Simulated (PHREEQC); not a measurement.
Predominance of As at 25 °C: total As 2e-05 mol/kgw, in an inert sodium salt; pH is set by adding NaOH or an inert acid, and the ionic strength runs from 0.0011 to 0.14 mol/kgw over the map. No CO2 enters from the air. The second axis is pe, inside the stability field of water, with full redox equilibrium. Only these solids could form: Arsenolite, As_native.  Each point names the form that holds most of the As.

Computed with PHREEQC (ion-association model, wateq4f.dat).

Q: At pe = 14, how does the predominant form change with pH (grid from 1 to 6, step 1)?

A: H3AsO4 (aq) at pH 1 to 2; H2AsO4- at pH 3 to 6.

Q: At pe = -10, how does the predominant form change with pH (grid from 11 to 13, step 1)?

A: As_native (solid) at pH 11; H2AsO3- at pH 12; AsO4-3 at pH 13.

Phases and species missing from the database can't appear, and slow reactions may keep a real system off this map.
